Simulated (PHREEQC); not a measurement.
Part of a PHREEQC output (ion-association model, wateq4f.dat) (species under 1e-09 mol/kgw left out):

```
Initial solution 1.

-----------------------------Solution composition------------------------------

	Elements           Molality       Moles

	Al                4.559e-04   4.559e-04
	Ca                3.718e-03   3.718e-03
	Cl                3.226e-02   3.226e-02  Charge balance
	Fe(3)             7.413e-05   7.413e-05
	K                 4.041e-02   4.041e-02
	Mg                5.512e-03   5.512e-03
	Mn(2)             1.245e-04   1.245e-04
	Na                6.438e-02   6.438e-02
	S(6)              4.664e-02   4.664e-02

----------------------------Description of solution----------------------------

                                       pH  =   3.740
                                       pe  =   9.300
                        Activity of water  =   0.997
                 Ionic strength (mol/kgw)  =   1.494e-01
                       Mass of water (kg)  =   1.000e+00
                 Total alkalinity (eq/kg)  =  -5.935e-04
                       Temperature (°C)  =  25.00
                  Electrical balance (eq)  =   1.388e-17
 Percent error, 100*(Cat-|An|)/(Cat+|An|)  =   0.00
                               Iterations  =   9
                                  Total H  = 1.110130e+02
                                  Total O  = 5.569281e+01

----------------------------Distribution of species----------------------------

                                               Log       Log       Log    mole V
   Species          Molality    Activity  Molality  Activity     Gamma  cm³/mol

   H+              2.249e-04   1.820e-04    -3.648    -3.740    -0.092      0.00
   H2O             5.551e+01   9.969e-01     1.744    -0.001     0.000     18.07
Al            4.559e-04
   AlSO4+          3.031e-04   2.271e-04    -3.518    -3.644    -0.125     (0)
   Al(SO4)2-       1.093e-04   8.187e-05    -3.961    -4.087    -0.125     (0)
   Al+3            4.239e-05   6.298e-06    -4.373    -5.201    -0.828     (0)
   AlOH+2          1.006e-06   3.427e-07    -5.997    -6.465    -0.468     (0)
   Al(OH)2+        1.926e-08   1.472e-08    -7.715    -7.832    -0.117     (0)
   AlHSO4+2        1.100e-08   3.664e-09    -7.959    -8.436    -0.477     (0)
Ca            3.718e-03
   Ca+2            2.104e-03   7.332e-04    -2.677    -3.135    -0.458     (0)
   CaSO4           1.612e-03   1.668e-03    -2.793    -2.778     0.015     (0)
   CaHSO4+         2.341e-06   1.778e-06    -5.631    -5.750    -0.119     (0)
Cl            3.226e-02
   Cl-             3.225e-02   2.368e-02    -1.491    -1.626    -0.134     (0)
   MnCl+           3.241e-06   2.456e-06    -5.489    -5.610    -0.121     (0)
   FeCl+2          3.947e-07   1.300e-07    -6.404    -6.886    -0.482     (0)
   MnCl2           2.452e-08   2.538e-08    -7.611    -7.596     0.015     (0)
   FeCl2+          1.809e-08   1.375e-08    -7.742    -7.862    -0.119     (0)
Fe(3)         7.413e-05
   FeSO4+          3.000e-05   2.273e-05    -4.523    -4.643    -0.121     (0)
   FeOH+2          1.953e-05   6.431e-06    -4.709    -5.192    -0.482     (0)
   Fe(OH)2+        1.527e-05   1.167e-05    -4.816    -4.933    -0.117     (0)
   Fe(SO4)2-       7.463e-06   5.670e-06    -5.127    -5.246    -0.119     (0)
   Fe+3            1.224e-06   1.818e-07    -5.912    -6.740    -0.828     (0)
   FeCl+2          3.947e-07   1.300e-07    -6.404    -6.886    -0.482     (0)
   Fe2(OH)2+4      9.032e-08   1.113e-09    -7.044    -8.953    -1.909     (0)
   FeHSO4+2        3.324e-08   1.108e-08    -7.478    -7.956    -0.477     (0)
   FeCl2+          1.809e-08   1.375e-08    -7.742    -7.862    -0.119     (0)
   Fe(OH)3         7.955e-09   8.233e-09    -8.099    -8.084     0.015     (0)
   Fe3(OH)4+5      2.610e-09   2.713e-12    -8.583   -11.567    -2.983     (0)
K             4.041e-02
   K+              3.752e-02   2.754e-02    -1.426    -1.560    -0.134     (0)
   KSO4-           2.888e-03   2.206e-03    -2.539    -2.656    -0.117     (0)
Mg            5.512e-03
   Mg+2            2.827e-03   1.040e-03    -2.549    -2.983    -0.434     (0)
   MgSO4           2.685e-03   2.779e-03    -2.571    -2.556     0.015     (0)
Mn(2)         1.245e-04
   Mn+2            7.136e-05   2.546e-05    -4.147    -4.594    -0.448     (0)
   MnSO4           4.988e-05   5.162e-05    -4.302    -4.287     0.015     (0)
   MnCl+           3.241e-06   2.456e-06    -5.489    -5.610    -0.121     (0)
   MnCl2           2.452e-08   2.538e-08    -7.611    -7.596     0.015     (0)
Na            6.438e-02
   Na+             6.092e-02   4.626e-02    -1.215    -1.335    -0.120     (0)
   NaSO4-          3.460e-03   2.643e-03    -2.461    -2.578    -0.117     (0)
S(6)          4.664e-02
   SO4-2           3.510e-02   1.140e-02    -1.455    -1.943    -0.488     (0)
   NaSO4-          3.460e-03   2.643e-03    -2.461    -2.578    -0.117     (0)
   KSO4-           2.888e-03   2.206e-03    -2.539    -2.656    -0.117     (0)
   MgSO4           2.685e-03   2.779e-03    -2.571    -2.556     0.015     (0)
   CaSO4           1.612e-03   1.668e-03    -2.793    -2.778     0.015     (0)
   AlSO4+          3.031e-04   2.271e-04    -3.518    -3.644    -0.125     (0)
   HSO4-           2.693e-04   2.017e-04    -3.570    -3.695    -0.125     (0)
   Al(SO4)2-       1.093e-04   8.187e-05    -3.961    -4.087    -0.125     (0)
   MnSO4           4.988e-05   5.162e-05    -4.302    -4.287     0.015     (0)
   FeSO4+          3.000e-05   2.273e-05    -4.523    -4.643    -0.121     (0)
   Fe(SO4)2-       7.463e-06   5.670e-06    -5.127    -5.246    -0.119     (0)
   CaHSO4+         2.341e-06   1.778e-06    -5.631    -5.750    -0.119     (0)
   FeHSO4+2        3.324e-08   1.108e-08    -7.478    -7.956    -0.477     (0)
   AlHSO4+2        1.100e-08   3.664e-09    -7.959    -8.436    -0.477     (0)

------------------------------Saturation indices-------------------------------

  Phase               SI** log IAP   log K(298 K,   1 atm)

  Al(OH)3(a)       -4.78      6.02   10.80  Al(OH)3
  AlumK            -5.49    -10.66   -5.17  KAl(SO4)2:12H2O
  Alunite           2.78      1.38   -1.40  KAl3(SO4)2(OH)6
  Basaluminite     -8.06     14.64   22.70  Al4(OH)10SO4
  Birnessite      -14.64     28.96   43.60  MnO2
  Boehmite         -2.57      6.02    8.58  AlOOH
  Brucite         -12.35      4.49   16.84  Mg(OH)2
  Diaspore         -0.86      6.02    6.88  AlOOH
  Epsomite         -2.80     -4.94   -2.14  MgSO4:7H2O
  Fe(OH)2.7Cl.3     5.91      2.87   -3.04  Fe(OH)2.7Cl0.3
  Fe(OH)3(a)       -0.42      4.48    4.89  Fe(OH)3
  Gibbsite         -2.09      6.02    8.11  Al(OH)3
  Goethite          5.48      4.48   -1.00  FeOOH
  Gypsum           -0.50     -5.08   -4.58  CaSO4:2H2O
  H2(g)           -26.08    -29.23   -3.15  H2
  H2O(g)           -1.51     -0.00    1.51  H2O
  Halite           -4.54     -2.96    1.58  NaCl
  Hausmannite     -26.30     34.73   61.03  Mn3O4
  Hematite         12.96      8.96   -4.01  Fe2O3
  Jarosite(ss)      6.17     -3.66   -9.83  (K0.77Na0.03H0.2)Fe3(SO4)2(OH)6
  Jarosite-K        5.97     -3.24   -9.21  KFe3(SO4)2(OH)6
  Jarosite-Na       2.27     -3.01   -5.28  NaFe3(SO4)2(OH)6
  JarositeH        -0.03     -5.42   -5.39  (H3O)Fe3(SO4)2(OH)6
  Jurbanite        -0.18     -3.41   -3.23  AlOHSO4
  Maghemite         2.57      8.96    6.39  Fe2O3
  Manganite        -9.42     15.92   25.34  MnOOH
  Mirabilite       -3.51     -4.63   -1.11  Na2SO4:10H2O
  MnCl2:4H2O      -10.56     -7.85    2.71  MnCl2:4H2O
  MnSO4            -9.21     -6.54    2.67  MnSO4
  Nsutite         -13.60     28.96   42.56  MnO2
  O2(g)           -31.03    -33.92   -2.89  O2
  Portlandite     -18.46      4.34   22.80  Ca(OH)2
  Pyrochroite     -12.32      2.88   15.20  Mn(OH)2
  Pyrolusite      -12.42     28.96   41.38  MnO2
  Thenardite       -4.43     -4.61   -0.18  Na2SO4

**For a gas, SI = log10(fugacity). Fugacity = pressure * phi / 1 atm.
  For ideal gases, phi = 1.
```

Problem. What share of the Mg does its main species hold, and what mean charge does dissolved Mg carry?

Solution. Mg+2 holds 51 % of the Mg; over all its species the charge per Mg is 1.03.

This is a speciation only: nothing precipitates in the calculation. Examples of supersaturated solids here: Jarosite-K, Jarosite-Na. Others may be too. Rows of some solids may be left out of the saturation table.
